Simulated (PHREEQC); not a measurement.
Consider water at 30 °C with 1.4 mmol/kgw HF, 0.048 mmol/kgw NaF and 0.28 mmol/kgw H4SiO4. It is in equilibrium with CO2 at log p = 0 (atm). Otherwise closed; pH follows from the charge balance.

All values are PHREEQC results (ion-association model, wateq4f.dat), not measurements.

### Question
Give the saturation index SI = log(IAP/K) of Chalcedony (SiO2), Quartz (SiO2), before anything precipitates. Which could form?

### Answer
Chalcedony -0.07; Quartz +0.35. Supersaturated: Quartz. (pH 3.18.)

SiF6-2 is the database's only silicon fluoride.
